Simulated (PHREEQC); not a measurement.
Part of a PHREEQC output (ion-association model, wateq4f.dat) (species under 1e-09 mol/kgw left out):

```
Initial solution 1.

-----------------------------Solution composition------------------------------

	Elements           Molality       Moles

	Cl                1.000e-03   1.000e-03
	Cu(2)             2.200e-02   2.200e-02
	Na                1.000e-03   1.000e-03
	S(6)              2.200e-02   2.200e-02

----------------------------Description of solution----------------------------

                                       pH  =   4.761      Charge balance
                                       pe  =   4.000
                        Activity of water  =   0.999
                 Ionic strength (mol/kgw)  =   5.655e-02
                       Mass of water (kg)  =   1.000e+00
                 Total alkalinity (eq/kg)  =   2.043e-13
                       Temperature (°C)  =  25.00
                  Electrical balance (eq)  =   2.921e-13
 Percent error, 100*(Cat-|An|)/(Cat+|An|)  =   0.00
                               Iterations  =   8
                                  Total H  = 1.110125e+02
                                  Total O  = 5.559425e+01

----------------------------Distribution of species----------------------------

                                               Log       Log       Log    mole V
   Species          Molality    Activity  Molality  Activity     Gamma  cm³/mol

   H+              2.045e-05   1.736e-05    -4.689    -4.761    -0.071      0.00
   H2O             5.551e+01   9.994e-01     1.744    -0.000     0.000     18.07
Cl            1.000e-03
   Cl-             9.829e-04   7.909e-04    -3.007    -3.102    -0.094     (0)
   CuCl+           1.707e-05   1.380e-05    -4.768    -4.860    -0.092     (0)
   CuCl2           5.786e-09   5.862e-09    -8.238    -8.232     0.006     (0)
Cu(2)         2.200e-02
   Cu+2            1.387e-02   6.483e-03    -1.858    -2.188    -0.330     (0)
   CuSO4           8.079e-03   8.185e-03    -2.093    -2.087     0.006     (0)
   CuCl+           1.707e-05   1.380e-05    -4.768    -4.860    -0.092     (0)
   Cu2(OH)2+2      1.388e-05   6.099e-06    -4.857    -5.215    -0.357     (0)
   CuOH+           4.618e-06   3.733e-06    -5.336    -5.428    -0.092     (0)
   Cu(OH)2         4.433e-07   4.491e-07    -6.353    -6.348     0.006     (0)
   CuCl2           5.786e-09   5.862e-09    -8.238    -8.232     0.006     (0)
Na            1.000e-03
   Na+             9.701e-04   7.919e-04    -3.013    -3.101    -0.088     (0)
   NaSO4-          2.987e-05   2.454e-05    -4.525    -4.610    -0.085     (0)
S(6)          2.200e-02
   SO4-2           1.388e-02   6.183e-03    -1.858    -2.209    -0.351     (0)
   CuSO4           8.079e-03   8.185e-03    -2.093    -2.087     0.006     (0)
   NaSO4-          2.987e-05   2.454e-05    -4.525    -4.610    -0.085     (0)
   HSO4-           1.283e-05   1.043e-05    -4.892    -4.982    -0.090     (0)

------------------------------Saturation indices-------------------------------

  Phase               SI** log IAP   log K(298 K,   1 atm)

  Antlerite         1.98     10.27    8.29  Cu3(OH)4SO4
  Atacamite        -0.54      6.80    7.34  Cu2(OH)3Cl
  Brochantite       2.26     17.60   15.34  Cu4(OH)6SO4
  Chalcanthite     -1.76     -4.40   -2.64  CuSO4:5H2O
  Cu(OH)2          -1.31      7.33    8.64  Cu(OH)2
  CuOCuSO4         -8.59      2.94   11.53  CuO:CuSO4
  CuSO4            -7.41     -4.40    3.01  CuSO4
  H2(g)           -17.52    -20.67   -3.15  H2
  H2O(g)           -1.51     -0.00    1.51  H2O
  Halite           -7.79     -6.20    1.58  NaCl
  Langite           0.81     17.60   16.79  Cu4(OH)6SO4:H2O
  Melanothallite  -12.12     -8.39    3.73  CuCl2
  Mirabilite       -7.30     -8.41   -1.11  Na2SO4:10H2O
  O2(g)           -48.15    -51.04   -2.89  O2
  Tenorite         -0.29      7.33    7.62  CuO
  Thenardite       -8.23     -8.41   -0.18  Na2SO4

**For a gas, SI = log10(fugacity). Fugacity = pressure * phi / 1 atm.
  For ideal gases, phi = 1.
```

Task: What share of the Cu does its main species hold, and what mean charge does dissolved Cu carry?

Result: Cu+2 holds 63 % of the Cu; over all its species the charge per Cu is 1.26.

No solid was allowed to form. Saturation is exceeded, for instance for Antlerite, Brochantite; the values hold only as long as no solid forms. Complexes and solids missing from the database can't appear. Rows of some solids may be left out of the saturation table. The pe isn't typed and stays at its default of 4, so the indices of metals, sulfur and redox gases mean little.
